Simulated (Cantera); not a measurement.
Input (Python, Cantera) and output of one run.

```python
import numpy as np
import cantera as ct

gas_names = """
    C CN CO CO2 C2 CCN CNC C2N2 C2O C3 C3O2 C4 C4N2 C5 N NCO NO NO2 NO3 N2 N2O O O2 O3 Si SiC SiC2 SiN
    SiO SiO2 Si2 Si2C Si2N Si3
""".split()
cond_names = """
    C(gr) Si(cr) Si(L) SiC(b) SiO2(Lqz) SiO2(hqz) SiO2(L) Si2N2O(s) Si3N4(a)
""".split()


def load(file, names, dense=False):
    # The tables refer to 1 bar. Condensed volumes are neglected.
    table = {s.name: s for s in ct.Species.list_from_file(file)}
    out = []
    for n in names:
        d = dict(table[n].input_data)
        d["thermo"] = dict(d["thermo"], **{"reference-pressure": 1e5})
        if dense:
            d["equation-of-state"] = {"model": "constant-volume", "density": "1e6 g/cm^3"}
        out.append(ct.Species.from_dict(d))
    return out


gas = ct.Solution(thermo="ideal-gas", species=load("nasa_gas.yaml", gas_names))
cond = {s.name: ct.Solution(thermo="fixed-stoichiometry", species=[s], name=s.name)
        for s in load("nasa_condensed.yaml", cond_names, dense=True)}
atoms = {
    'SiC': {'Si': 1, 'C': 1},
    'CO2': {'C': 1, 'O': 2},
    'N2': {'N': 2},
}
top_T = {'C(gr)': 4500, 'SiC(b)': 3050, 'Si2N2O(s)': 2100, 'Si3N4(a)': 2400}  # K; cautious upper limits of use, not melting points


def equilibrate(T, P, feed):
    n = {}
    for name, mol in feed.items():
        for a, k in atoms[name].items():
            n[a] = n.get(a, 0.0) + k * mol
    gas.TPX = T, P, n
    mass = sum(n.values()) * gas.mean_molecular_weight
    gas.equilibrate("TP")
    valid = [c for c in cond.values() if c.min_temp <= T <= top_T.get(c.name, c.max_temp)]
    mix = ct.Mixture([(gas, mass / gas.mean_molecular_weight)] + [(c, 0.0) for c in valid])
    mix.T, mix.P = T, P
    mix.equilibrate("TP", solver="vcs", rtol=1e-11, max_steps=5000)
    return mix


results = []
feed = {'SiC': 1, 'CO2': 0.16, 'N2': 960}  # mol
P = 21  # Pa
for T in [1300, 1400, 1500, 1600, 1700, 1800, 1900, 2000, 2100, 2200]:
    mix = equilibrate(T, P, feed)
    results.append((T, P, feed, dict(zip(mix.species_names, mix.species_moles))))
    x = sorted(zip(gas.X, gas.species_names), reverse=True)
    print(f"T = {T:g} K  P = {P:g} Pa  gas = {mix.phase_moles(0):.4g} mol")
    print("   x: " + "  ".join(f"{s} {v:.3e}" for v, s in x if v > 1e-05))
    print("   condensed (mol): " + ("  ".join(f"{mix.phase(i).name} {mix.phase_moles(i):.4g}"
          for i in range(1, mix.n_phases) if mix.phase_moles(i) > 1e-12) or "none"))
```

Result:

```
T = 1300 K  P = 21 Pa  gas = 960.2 mol
   x: N2 9.997e-01  CO 2.767e-04
   condensed (mol): SiC(b) 0.8943  Si2N2O(s) 0.05137
T = 1400 K  P = 21 Pa  gas = 960.3 mol
   x: N2 9.997e-01  CO 2.501e-04  SiO 8.315e-05
   condensed (mol): SiC(b) 0.9198
T = 1500 K  P = 21 Pa  gas = 960.3 mol
   x: N2 9.997e-01  CO 2.523e-04  SiO 8.091e-05
   condensed (mol): SiC(b) 0.9177
T = 1600 K  P = 21 Pa  gas = 960.4 mol
   x: N2 9.996e-01  CO 2.719e-04  SiO 6.135e-05  Si 4.305e-05
   condensed (mol): SiC(b) 0.8988
T = 1700 K  P = 21 Pa  gas = 960.5 mol
   x: N2 9.995e-01  CO 3.217e-04  Si 1.415e-04  SiO 1.148e-05
   condensed (mol): SiC(b) 0.8498
T = 1800 K  P = 21 Pa  gas = 960.7 mol
   x: N2 9.993e-01  Si 3.642e-04  CO 3.313e-04
   condensed (mol): C(gr) 0.1921  SiC(b) 0.6333
T = 1900 K  P = 21 Pa  gas = 961.3 mol
   x: N2 9.986e-01  Si 9.932e-04  CO 3.318e-04  SiC2 2.512e-05
   condensed (mol): C(gr) 0.7745
T = 2000 K  P = 21 Pa  gas = 961.3 mol
   x: N2 9.986e-01  Si 9.903e-04  CO 3.326e-04  SiC2 4.100e-05  CN 3.894e-05
   condensed (mol): C(gr) 0.7177
T = 2100 K  P = 21 Pa  gas = 961.4 mol
   x: N2 9.985e-01  Si 9.728e-04  CO 3.328e-04  CN 1.349e-04  SiC2 6.270e-05
   condensed (mol): C(gr) 0.5752
T = 2200 K  P = 21 Pa  gas = 961.5 mol
   x: N2 9.982e-01  Si 9.461e-04  CN 4.166e-04  CO 3.328e-04  SiC2 9.092e-05  C3 1.150e-05  C2N2 1.002e-05
   condensed (mol): C(gr) 0.2027
```

Cantera equilibrium calculation (NASA polynomials, part measured and part estimated; ideal gas, pure solids and liquids). N2 is the only nitrogen source here; it is nearly inert below about 1500 K, so the nitride shown seldom forms there in practice. Mutual solubility and eutectic melting of coexisting phases are not modelled.
